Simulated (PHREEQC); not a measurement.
PHREEQC input (ion-association model, phreeqc.dat):

```
SOLUTION 1
  temp 25
  units mmol/kgw
  pH 7 charge
  Na 2
END
USE solution 1
INCREMENTAL_REACTIONS true
KINETICS 1
  Pyrite
    -m0 0.4
    -parms 1.9 0.67 0.5 -0.11
  -steps 10000 5800 9300 14700 23300 36900 58000 93000 147000 233000 369000 580000 930000 1.47e+06 2.33e+06 3.69e+06
  -cvode true
EQUILIBRIUM_PHASES 1
  Fe(OH)3(a) 0 0
  O2(g) -0.68 10
SELECTED_OUTPUT 1
  -reset false
  -pH true
  -pe true
  -ionic_strength true
  -water true
  -kinetic_reactants Pyrite
  -totals Fe Na S Fe(2) Fe(3) S(-2) S(6)
  -molalities H+ Na+ Fe+2 SO4-2 OH- O2 HSO4- S-2 HS- H2S
    NaOH NaSO4- FeOH+ Fe(OH)3- FeSO4 FeHSO4+ Fe(HS)2 Fe(HS)3- Fe+3 FeOH+2
    Fe(OH)2+ Fe(OH)3 Fe(OH)4- Fe(OH)2 Fe2(OH)2+4 Fe3(OH)4+5 FeSO4+ FeHSO4+2 Fe(SO4)2-
  -equilibrium_phases Fe(OH)3(a)
  -saturation_indices Pyrite
PRINT
  -reset false
END
```

Selected output (columns that matter, 10 of 16 rows; time (s) added in front):

```
time (s)	pH	mu	Fe	Na	S	m_H+	m_Na+	m_SO4-2	m_OH-	m_HSO4-	Fe(OH)3(a)	si_Pyrite	k_Pyrite	dk_Pyrite
10000	4.9347	0.0030056	2.1588e-06	0.002	0.0010077	1.2284e-05	0.0019921	0.00099891	9.2527e-10	9.4599e-07	0.0005017	-231.66	0.3995	-0.00050386
25100	3.55	0.0037519	0.00012466	0.002	0.0012744	0.00029953	0.0019907	0.0012177	3.8408e-11	2.7445e-05	0.00051253	-225.97	0.39936	-7.8325e-05
39800	3.3858	0.0043547	0.000265	0.002	0.0015092	0.00043888	0.0019896	0.0013841	2.6443e-11	4.4916e-05	0.00048961	-225.22	0.39925	-0.00011741
100000	3.1793	0.0063523	0.00086344	0.002	0.0024225	0.00071387	0.0019863	0.0019191	1.6662e-11	9.6435e-05	0.00034779	-224.15	0.39879	-0.00027699
251000	3.0254	0.010204	0.0023075	0.002	0.004615	0.0010334	0.0019806	0.0029382	1.1933e-11	0.00019884	0	-223.3	0.39769	-0.00067023
398000	2.8191	0.012789	0.0033226	0.002	0.0066453	0.0016755	0.0019769	0.0036603	7.5039e-12	0.00038636	0	-222.78	0.39668	-0.0010151
1e+06	2.4384	0.021923	0.0071346	0.0020001	0.014269	0.0041123	0.001966	0.0060915	3.2215e-12	0.0014211	0	-221.84	0.39287	-0.0022881
2.51e+06	2.1117	0.041106	0.015755	0.0020002	0.03151	0.0089724	0.0019498	0.010636	1.5868e-12	0.0046834	0	-221.01	0.38425	-0.0052032
3.98e+06	1.9654	0.05743	0.023557	0.0020004	0.047114	0.012768	0.0019398	0.014123	1.1642e-12	0.0081094	0	-220.63	0.37645	-0.0077995
1e+07	1.7015	0.11494	0.052571	0.0020009	0.10514	0.024259	0.0019159	0.024955	6.7642e-13	0.022189	0	-219.92	0.34745	-0.01732
```
